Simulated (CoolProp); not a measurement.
A simple Rankine cycle with 1-butene: condensing at 317.15 K, boiler at 1.29 MPa, turbine inlet 361.8 K, turbine efficiency 0.6, pump efficiency 0.6, no recuperator. Each further row changes one setting.

Values from CoolProp's reference Helmholtz-energy equation of state, Lemmon 2005. It is a short technical equation, of lower accuracy than the large ones.

| case | thermal efficiency (%) | net work (kJ/kg) | heat in (kJ/kg) | turbine exit temperature (K) | volume ratio over the turbine |
|---|---|---|---|---|---|
| as stated | 5.5 | 21.5 | 391 | 334.4 | 2.70 |
| turbine inlet 381.8 K | 5.5 | 23.9 | 434 | … | 2.64 |
| condensing temperature 309.15 K | … | 26.8 | … | … | … |
| boiler pressure 0.903 MPa | 3.6 | 14.6 | … | 346.7 | … |
| turbine efficiency 0.5 | 4.5 | … | 391 | 336.6 | 2.73 |

Question: Fill in the missing entries.

Answer: 
- turbine inlet 381.8 K, turbine exit temperature (K): 356.6
- condensing temperature 309.15 K, thermal efficiency (%): 6.5
- condensing temperature 309.15 K, heat in (kJ/kg): 410
- condensing temperature 309.15 K, turbine exit temperature (K): 329.2
- condensing temperature 309.15 K, volume ratio over the turbine: 3.37
- boiler pressure 0.903 MPa, heat in (kJ/kg): 407
- boiler pressure 0.903 MPa, volume ratio over the turbine: 1.81
- turbine efficiency 0.5, net work (kJ/kg): 17.5
